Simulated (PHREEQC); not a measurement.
Part of a PHREEQC output (ion-association model, wateq4f.dat) (species under 1e-09 mol/kgw left out):

```
Initial solution 1.

-----------------------------Solution composition------------------------------

	Elements           Molality       Moles

	Cl                1.990e-01   1.990e-01
	Li                1.300e-01   1.300e-01
	Mn(2)             2.900e-01   2.900e-01
	S(6)              2.900e-01   2.900e-01

----------------------------Description of solution----------------------------

                                       pH  =   1.868      Charge balance
                                       pe  =   4.000
                        Activity of water  =   0.987
                 Ionic strength (mol/kgw)  =   7.228e-01
                       Mass of water (kg)  =   1.000e+00
                 Total alkalinity (eq/kg)  =  -6.900e-02
                       Temperature (°C)  =  36.00
                  Electrical balance (eq)  =  -1.305e-14
 Percent error, 100*(Cat-|An|)/(Cat+|An|)  =  -0.00
                               Iterations  =   9
                                  Total H  = 1.110814e+02
                                  Total O  = 5.666622e+01

----------------------------Distribution of species----------------------------

                                               Log       Log       Log    mole V
   Species          Molality    Activity  Molality  Activity     Gamma  cm³/mol

   H+              1.807e-02   1.354e-02    -1.743    -1.868    -0.125      0.00
   H2O             5.551e+01   9.868e-01     1.744    -0.006     0.000     18.13
Cl            1.990e-01
   Cl-             1.756e-01   1.077e-01    -0.755    -0.968    -0.212     (0)
   MnCl+           2.212e-02   1.448e-02    -1.655    -1.839    -0.184     (0)
   MnCl2           5.768e-04   6.812e-04    -3.239    -3.167     0.072     (0)
   MnCl3-          3.088e-05   2.022e-05    -4.510    -4.694    -0.184     (0)
Li            1.300e-01
   Li+             1.195e-01   8.180e-02    -0.923    -1.087    -0.165     (0)
   LiSO4-          1.048e-02   6.859e-03    -1.980    -2.164    -0.184     (0)
Mn(2)         2.900e-01
   Mn+2            1.504e-01   3.300e-02    -0.823    -1.482    -0.659     (0)
   MnSO4           1.168e-01   1.380e-01    -0.932    -0.860     0.072     (0)
   MnCl+           2.212e-02   1.448e-02    -1.655    -1.839    -0.184     (0)
   MnCl2           5.768e-04   6.812e-04    -3.239    -3.167     0.072     (0)
   MnCl3-          3.088e-05   2.022e-05    -4.510    -4.694    -0.184     (0)
S(6)          2.900e-01
   MnSO4           1.168e-01   1.380e-01    -0.932    -0.860     0.072     (0)
   SO4-2           1.118e-01   1.921e-02    -0.952    -1.716    -0.765     (0)
   HSO4-           5.093e-02   3.248e-02    -1.293    -1.488    -0.195     (0)
   LiSO4-          1.048e-02   6.859e-03    -1.980    -2.164    -0.184     (0)

------------------------------Saturation indices-------------------------------

  Phase               SI** log IAP   log K(309 K,   1 atm)

  Birnessite      -29.62     13.98   43.60  MnO2
  H2(g)           -11.74    -14.93   -3.20  H2
  H2O(g)           -1.24     -0.01    1.24  H2O
  Hausmannite     -39.93     18.48   58.41  Mn3O4
  Manganite       -17.23      8.11   25.34  MnOOH
  MnCl2:4H2O       -6.60     -3.44    3.16  MnCl2:4H2O
  MnSO4            -5.46     -3.20    2.27  MnSO4
  Nsutite         -28.58     13.98   42.56  MnO2
  O2(g)           -56.14    -59.10   -2.96  O2
  Pyrochroite     -12.96      2.24   15.20  Mn(OH)2
  Pyrolusite      -25.70     13.98   39.68  MnO2

**For a gas, SI = log10(fugacity). Fugacity = pressure * phi / 1 atm.
  For ideal gases, phi = 1.
```

**Question.** What share of the Mn does its main species hold, and what mean charge does dissolved Mn carry?

**Answer.** Mn+2 holds 52 % of the Mn; over all its species the charge per Mn is 1.11.

Precipitation was switched off in this run. Caution: at this ionic strength the ion-association model is outside its range; a Pitzer model would be the better tool where its parameters exist. Complexes and solids missing from the database can't appear. At this temperature some constants are extrapolated from 25 °C, and those without enthalpy data are left unchanged. Rows of some solids may be left out of the saturation table. The pe isn't typed and stays at its default of 4, so the indices of metals, sulfur and redox gases mean little. Solids whose constants lack an enthalpy keep their 25 °C log K in the table.
